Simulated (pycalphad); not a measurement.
An equivalent pycalphad script:

```python
from pycalphad import Database, equilibrium, calculate, variables as v
import numpy as np
db = Database('COST507.tdb')
comps = ['AL', 'ZR', 'VA']
phases = ['AL2ZR', 'AL2ZR3', 'AL3ZR', 'AL3ZR2', 'AL3ZR5', 'AL4ZR5', 'ALZR', 'ALZR2', 'ALZR3', 'BCC_A2', 'FCC_A1', 'HCP_A3', 'LIQUID', 'OMEGA']
from pycalphad.mapping import BinaryStrategy
m = BinaryStrategy(db, comps, phases, {v.X('ZR'): (0, 1, 0.02), v.T: (500, 2350, 10), v.P: 101325, v.N: 1})
m.do_map()
```

Source of the numbers: pycalphad with the COST 507 light-alloy database (1999); pressure 1 atm. The data set is of 1999 and partly superseded. Diffusion is slow at the low end, where real alloys seldom reach equilibrium.

Three-phase equilibria found:

| type | reaction on cooling | T (K) | Zr in phase 1 (wt.%) | Zr in phase 2 (wt.%) | Zr in phase 3 (wt.%) |
|---|---|---|---|---|---|
| eutectic | LIQUID → AL3ZR + AL2ZR | 1887.9 | 53.0 | 56.4 | 62.8 |
| peritectic | AL2ZR + LIQUID → AL3ZR2 | 1869.1 | 62.8 | 69.3 | 70.2 |
| eutectic | LIQUID → AL3ZR2 + AL4ZR5 | 1765.3 | 69.3 | 78.9 | 80.9 |
| peritectic | AL4ZR5 + LIQUID → AL2ZR3 | 1701.8 | 80.9 | 83.5 | 86.4 |
| peritectic | AL2ZR3 + LIQUID → AL3ZR5 | 1655.8 | 83.5 | 84.9 | 88.6 |
| eutectic | LIQUID → AL3ZR5 + BCC_A2 | 1648.7 | 84.9 | 88.9 | 91.8 |
| peritectoid | AL3ZR2 + AL4ZR5 → ALZR | 1529.5 | 69.3 | 77.2 | 80.9 |
| peritectoid | AL3ZR5 + BCC_A2 → ALZR2 | 1524.3 | 84.9 | 87.1 | 93.2 |
| peritectoid | ALZR2 + BCC_A2 → ALZR3 | 1252.4 | 87.1 | 91.0 | 96.0 |
| eutectoid | AL3ZR5 → AL2ZR3 + ALZR2 | 1241.7 | 83.5 | 84.9 | 87.1 |
| peritectoid | ALZR3 + BCC_A2 → HCP_A3 | 1212.1 | 91.0 | 96.1 | 96.6 |
| peritectic | LIQUID + AL3ZR → FCC_A1 | 933.8 | 0.09 | 0.27 | 53.0 |

Phases 1 to 3 are ordered by rising Zr content. The map covers 500 K to 2350 K; reactions that its mapper missed or could not classify are not listed.

Database names, with the compositions (at.%) that they take in these runs: AL3ZR: Al 75 Zr 25; AL2ZR: Al 67 Zr 33; AL3ZR2: Al 60 Zr 40; AL4ZR5: Zr 56 Al 44; AL2ZR3: Zr 60 Al 40; AL3ZR5: Zr 62 Al 38; ALZR: Al 50 Zr 50; ALZR2: Zr 67 Al 33; ALZR3: Zr 75 Al 25. FCC_A1 is fcc; BCC_A2 is bcc; HCP_A3 is hcp.
